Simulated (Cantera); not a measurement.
Input: 1 mol TiCl4, 21 mol N2, at 1227 °C and 0.593 Torr.

Equilibrium computed with Cantera from the NASA thermochemical tables; the gas is ideal and each condensed phase is pure. Candidate condensed phases: Ti, TiCl2, TiCl3, TiCl4, TiN; 9 gas species. The tables' values for TiCl2 are old estimates; treat these amounts as uncertain. Equilibrium is a limit: real reactors are often held back by kinetics, nucleation or transport.

Base state: N2 0.942, TiCl4 0.0314, TiCl3 0.0135, Cl 0.0134, Cl2 4.16e-5, TiCl2 1.13e-5 (mole fractions); condensed: gas only.

Problem. What changes in the equilibrium state with this change: temperature from 1227 °C to 1600 °C?

Solution. 
```tsv
species	before	after
N2	0.942	0.908
Cl	0.0134	0.0490
TiCl3	0.0135	0.0351
TiCl4	0.0314	0.00119
TiCl	<1e-9	1.70e-5
TiCl2	1.13e-5	0.00695
Cl2	4.16e-5	9.80e-6
```

Problem. What changes in the equilibrium state with this change: TiCl4 replaced by Ti(OiPr)4?

Solution. 
```json
[
 {"species": "N2", "before": "0.942", "after": "0.538"},
 {"species": "H2", "before": "0", "after": "0.358"},
 {"species": "CO", "before": "0", "after": "0.103"},
 {"species": "TiCl4", "before": "0.0314", "after": "0"},
 {"species": "TiCl3", "before": "0.0135", "after": "0"},
 {"species": "Cl", "before": "0.0134", "after": "0"},
 {"species": "HCN", "before": "0", "after": "0.000464"},
 {"species": "H", "before": "0", "after": "0.000375"},
 {"species": "Cl2", "before": "4.16e-5", "after": "0"},
 {"species": "TiCl2", "before": "1.13e-5", "after": "0"},
 {"species": "C(graphite), mol", "before": "0", "after": "6.98"},
 {"species": "TiC(s), mol", "before": "0", "after": "1.00"}
]
```
The feed counts by its element totals alone. TiC: taken at fixed stoichiometry. Further candidate phases: C, C6H6, C7H8, C8H18, H2O, TiC, TiO, TiO2, Ti2O3, Ti3O5, Ti4O7.
